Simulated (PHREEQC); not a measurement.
Part of a PHREEQC output (ion-association model, phreeqc.dat) (species under 1e-09 mol/kgw left out):

```
Initial solution 1.

-----------------------------Solution composition------------------------------

	Elements           Molality       Moles

	Fe(2)             3.400e-02   3.400e-02
	Mn(2)             6.000e-04   6.000e-04
	S(6)              1.006e-01   1.006e-01

----------------------------Description of solution----------------------------

                                       pH  =   1.252      Charge balance
                                       pe  =   4.000
    Specific Conductance (µS/cm,  20°C)  = 23246
                        Density (g/cm³)  =   1.00733
                               Volume (L)  =   1.00436
                        Activity of water  =   0.997
                 Ionic strength (mol/kgw)  =   1.623e-01
                       Mass of water (kg)  =   1.000e+00
                 Total alkalinity (eq/kg)  =  -1.320e-01
                       Temperature (°C)  =  20.00
                  Electrical balance (eq)  =   1.300e-14
 Percent error, 100*(Cat-|An|)/(Cat+|An|)  =   0.00
                               Iterations  =   9
                                  Total H  = 1.111444e+02
                                  Total O  = 5.590862e+01

----------------------------Distribution of species----------------------------

                                               Log       Log       Log    mole V
   Species          Molality    Activity  Molality  Activity     Gamma  cm³/mol

   H+              6.937e-02   5.599e-02    -1.159    -1.252    -0.093      0.00
   H2O             5.551e+01   9.968e-01     1.744    -0.001     0.000     18.05
Fe(2)         3.400e-02
   Fe+2            1.960e-02   6.878e-03    -1.708    -2.163    -0.455    -21.67
   FeSO4           9.617e-03   9.983e-03    -2.017    -2.001     0.016     24.60
   FeHSO4+         4.783e-03   3.623e-03    -2.320    -2.441    -0.121     (0)
Mn(2)         6.000e-04
   Mn+2            4.030e-04   1.414e-04    -3.395    -3.849    -0.455    -17.84
   MnSO4           1.970e-04   2.045e-04    -3.706    -3.689     0.016     24.92
S(6)          1.006e-01
   HSO4-           5.784e-02   4.382e-02    -1.238    -1.358    -0.121     40.23
   SO4-2           2.816e-02   8.957e-03    -1.550    -2.048    -0.497     15.14
   FeSO4           9.617e-03   9.983e-03    -2.017    -2.001     0.016     24.60
   FeHSO4+         4.783e-03   3.623e-03    -2.320    -2.441    -0.121     (0)
   MnSO4           1.970e-04   2.045e-04    -3.706    -3.689     0.016     24.92

------------------------------Saturation indices-------------------------------

  Phase               SI** log IAP   log K(293 K,   1 atm)

  H2(g)           -10.54    -13.63   -3.09  H2
  H2O(g)           -1.64     -0.00    1.63  H2O
  Hausmannite     -55.83      6.46   62.29  Mn3O4
  Manganite       -21.44      3.90   25.34  MnOOH
  Melanterite      -1.95     -4.22   -2.27  FeSO4:7H2O
  O2(g)           -63.91    -66.76   -2.85  O2
  Pyrochroite     -16.55     -1.35   15.20  Mn(OH)2
  Pyrolusite      -33.04      9.15   42.19  MnO2:H2O

**For a gas, SI = log10(fugacity). Fugacity = pressure * phi / 1 atm.
  For ideal gases, phi = 1.
```

Problem. What share of the Mn does its main species hold, and what mean charge does dissolved Mn carry?

Solution. Mn+2 holds 67 % of the Mn; over all its species the charge per Mn is 1.34.

This is a speciation only: nothing precipitates in the calculation. Rows of some solids may be left out of the saturation table. The pe isn't typed and stays at its default of 4, so the indices of metals, sulfur and redox gases mean little. The printed conductance leaves out ions that have no diffusion coefficient in the database.
